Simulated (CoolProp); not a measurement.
Vapour-liquid equilibrium of R134a (1) + CF3OCH3 (HFE-143m) (2) at 18.8 bar; x and y are mole fractions of (1).

Computed with CoolProp (multi-fluid Helmholtz-energy mixture model, Tillner-Roth 1994 and Akasaka 2012; pair parameters Bell 2016).

Problem. Give the bubble temperature and the first vapour's composition at x = 0.05, 0.35, 0.8. Is there an azeotrope?

Solution. x = 0.05: 71.7 °C, y = 0.056; x = 0.35: 68.9 °C, y = 0.375; x = 0.8: 65.8 °C, y = 0.813. No azeotrope shows between x = 0.05 and 0.95.

The pair parameters rest on a limited set of measurements; away from them the model extrapolates.
